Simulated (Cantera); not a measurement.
## Reactions in the system H-O-V

Standard-state values (1 bar) from the NASA 1993 polynomials, evaluated with Cantera. Values are per mole of reaction as written; species without (g) are pure solids or liquids, kept so even where they would boil at 1 bar. VO: taken at fixed stoichiometry.

3 VO + O3(g) → 3 VO2(g)

```json
[
 {"T (K)": "1748", "ΔH° (kJ)": "350.7", "ΔS° (J/K)": "326.0", "ΔG° (kJ)": "-219.1", "log10 K": "6.55"},
 {"T (K)": "1773", "ΔH° (kJ)": "348.0", "ΔS° (J/K)": "324.4", "ΔG° (kJ)": "-227.2", "log10 K": "6.69"},
 {"T (K)": "1798", "ΔH° (kJ)": "345.2", "ΔS° (J/K)": "322.9", "ΔG° (kJ)": "-235.3", "log10 K": "6.84"},
 {"T (K)": "1823", "ΔH° (kJ)": "342.4", "ΔS° (J/K)": "321.4", "ΔG° (kJ)": "-243.4", "log10 K": "6.97"},
 {"T (K)": "1848", "ΔH° (kJ)": "339.6", "ΔS° (J/K)": "319.8", "ΔG° (kJ)": "-251.4", "log10 K": "7.11"}
]
```

5 V2O4 → 2 V + 4 V2O5

```
T (K)  ΔH° (kJ)  ΔS° (J/K)  ΔG° (kJ)  log10 K        condensed phases
-----  --------  ---------  --------  -------  ----------------------
1748     1129.2      183.4     808.7   -24.17  V2O4(s), V(s), V2O5(l)
1773     1128.1      182.7     804.1   -23.69  V2O4(s), V(s), V2O5(l)
1798     1127.0      182.1     799.6   -23.23  V2O4(s), V(s), V2O5(l)
1823      564.6     -127.4     796.9   -22.83  V2O4(l), V(s), V2O5(l)
1848      558.9     -130.5     800.1   -22.61  V2O4(l), V(s), V2O5(l)
```

H2(g) + VO → H2O(g) + V

```json
[
 {"T (K)": "1748", "ΔH° (kJ)": "162.7", "ΔS° (J/K)": "15.0", "ΔG° (kJ)": "136.4", "log10 K": "-4.08"},
 {"T (K)": "1773", "ΔH° (kJ)": "162.3", "ΔS° (J/K)": "14.8", "ΔG° (kJ)": "136.1", "log10 K": "-4.01"},
 {"T (K)": "1798", "ΔH° (kJ)": "161.8", "ΔS° (J/K)": "14.5", "ΔG° (kJ)": "135.7", "log10 K": "-3.94"},
 {"T (K)": "1823", "ΔH° (kJ)": "161.4", "ΔS° (J/K)": "14.3", "ΔG° (kJ)": "135.3", "log10 K": "-3.88"},
 {"T (K)": "1848", "ΔH° (kJ)": "160.9", "ΔS° (J/K)": "14.0", "ΔG° (kJ)": "135.0", "log10 K": "-3.82"}
]
```
